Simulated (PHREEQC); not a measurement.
A made-up water analysis in mg/kgw, 60 °C, pH 6.5, pe 11.9:

| constituent | mg/kgw |
|---|---|
| Na | 1870 |
| K | 140 |
| Ca | 47.5 |
| Mg | 335 |
| Cl | 3780 |
| S(6) as SO4 | 237 |
| Alkalinity as HCO3 | 209 |
| Ba | 2.75 |
| Zn | 15.1 |
| B | 0.437 |

Valence states are taken as typed.

All values are PHREEQC results (ion-association model, wateq4f.dat), not measurements.

This is a speciation only: nothing precipitates in the calculation.

Task: Order these C species by the share of C that they hold, largest first: CaHCO3+, MgHCO3+, NaHCO3, CO2, HCO3-.

Result: HCO3- (64 %), CO2 (29 %), MgHCO3+ (4.5 %), NaHCO3 (1.6 %), CaHCO3+ (0.41 %)

Task: Order these Ba species by the share of Ba that they hold, largest first: Ba+2, BaSO4, BaHCO3+.

Result: Ba+2 (91 %), BaSO4 (5.9 %), BaHCO3+ (2.6 %)

The pH is 6.50 and the ionic strength 0.128 mol/kgw. Examples of supersaturated solids here: Barite. Others may be too. Complexes and solids missing from the database can't appear. Constants without temperature data keep their 25 °C values here.
